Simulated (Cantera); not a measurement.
A Cantera script and what it prints.

```python
import numpy as np
import cantera as ct

gas_names = """
    F FO FO2 F2 F2O FS2F,fluorodisu H HF HOF HO2 HSO3F H2 H2F2 H2O H2O2 H2S H2SO4 H3F3 H4F4 H5F5 H6F6
    H7F7 O OH O2 O3 S SF SF2 SF3 SF4 SF5 SF6 SH SO SOF2 SO2 SO2F2 SO3 S2 S2F2,thiothiony S2O S8
""".split()
cond_names = """
    H2O(s) H2O(L) H2SO4(L) S(cr1) S(cr2) S(L)
""".split()


# ... load() reads the species with a 1 bar reference pressure and builds the phases ...
atoms = {
    'SF6': {'S': 1, 'F': 6},
    'H2O': {'H': 2, 'O': 1},
    'O2': {'O': 2},
}
top_T = {}  # K; cautious upper limits of use, not melting points


# ... equilibrate(T, P, feed) seeds the gas with the atoms and calls Mixture.equilibrate('TP', solver="vcs", rtol=1e-11, max_steps=5000) ...
results = []
feed = {'SF6': 1, 'H2O': 0.31, 'O2': 5.1}  # mol
P = 13332.2  # Pa
for T in [500, 650, 800, 950, 1100, 1250, 1400, 1550]:
    mix = equilibrate(T, P, feed)
    results.append((T, P, feed, dict(zip(mix.species_names, mix.species_moles))))

top = {s: max(r[3][s] / sum(r[3][g] for g in gas_names) for r in results) for s in gas_names}
cols = sorted((s for s in top if top[s] > 0.0001), key=lambda s: -top[s])[:6]
seen = [c for c in cond_names if any(r[3].get(c, 0) > 1e-12 for r in results)]
print("log10 of partial pressures in bar; condensed amounts in mol")
print(f"{'T/K':>10s}" + "".join(f"{s[:9]:>10s}" for s in cols + seen))
for T, P, feed, n in results:
    ng = sum(n[g] for g in gas_names)
    print(f"{T:10.4g}" + "".join(f"{np.log10(max(n[s] / ng * P / 1e5, 1e-99)):10.3f}" for s in cols)
          + "".join(f"{n.get(c, 0):10.4g}" for c in seen))
```

Output:

```
log10 of partial pressures in bar; condensed amounts in mol
       T/K        O2         F       SF6        HF     SO2F2       SF4
       500    -0.995   -14.877    -1.776    -1.910    -2.512   -19.258
       650    -0.995   -10.149    -1.776    -1.910    -2.512   -13.767
       800    -0.995    -7.191    -1.776    -1.910    -2.512   -10.335
       950    -0.995    -5.165    -1.776    -1.910    -2.512    -7.990
      1100    -0.996    -3.693    -1.777    -1.911    -2.506    -6.285
      1250    -1.004    -2.598    -1.799    -1.916    -2.436    -4.966
      1400    -1.051    -1.827    -1.939    -1.949    -2.188    -3.877
      1550    -1.169    -1.390    -2.642    -2.026    -1.923    -3.224
```

These are equilibrium values from Cantera (NASA tables, ideal gas, pure condensed phases), not measurements of a reactor. The tables' values for SOF2, SF5, SF3 are old estimates; treat these amounts as uncertain.
